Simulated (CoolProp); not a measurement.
A single-stage vapour-compression cycle with the fluid: evaporating at 314.15 K (dew point), condensing at 366.15 K (bubble point), superheat 10 K, subcooling 8 K, compressor efficiency 0.6, no pressure losses. The same conditions are run with several fluids, on thermodynamics alone (safety and materials aside).

Values from CoolProp's reference Helmholtz-energy equation of state of each fluid (1-butene: Lemmon 2005; isopentane: Lemmon 2006; n-hexane: Thol 2019; tetrahydrofuran: Fiedler 2023; R141b: Lemmon 2006; acetone: Lemmon 2006).

**Question.** Rank 1-butene, isopentane, n-hexane, tetrahydrofuran, R141b, acetone by cooling COP, highest first.

**Answer.** tetrahydrofuran (3.27), acetone (3.25), R141b (3.16), n-hexane (3.07), isopentane (2.98), 1-butene (2.90)

```tsv
fluid	pressure ratio	discharge temperature (K)	refrigerating effect (kJ/kg)	volumetric capacity (kJ/m³)
1-butene	3.32	386.5	247	2700
isopentane	3.96	374.3	241	1070
n-hexane	5.29	373.5	265	336
tetrahydrofuran	5.40	409.4	363	413
R141b	4.20	395.6	173	1080
acetone	5.27	417.2	433	567
```
